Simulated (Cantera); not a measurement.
Standard-state values (1 bar) from the NASA 1993 polynomials, evaluated with Cantera. Values are per mole of reaction as written; species without (g) are pure solids or liquids, kept so even where they would boil at 1 bar.

2 SiC → Si2C(g) + C, with ΔH° = 682.0 kJ and ΔS° = 214.8 J/K at 300 K.

Question: How far is the shortcut ΔG° ≈ ΔH°(300 K) − T·ΔS°(300 K) from the full temperature-dependent value at 1400, 1450, 1500, 1550, 1600, 1650, 1700 K?

Answer: 
```csv
T (K),shortcut (kJ),full (kJ),difference (kJ),difference in log10 K
1400,381.3,391.0,-9.7,0.36
1450,370.5,381.2,-10.6,0.38
1500,359.8,371.4,-11.6,0.40
1550,349.1,361.6,-12.6,0.42
1600,338.3,351.9,-13.6,0.44
1650,327.6,342.2,-14.6,0.46
1700,316.8,332.5,-15.7,0.48
```
The shortcut ignores the heat-capacity change of the reaction.
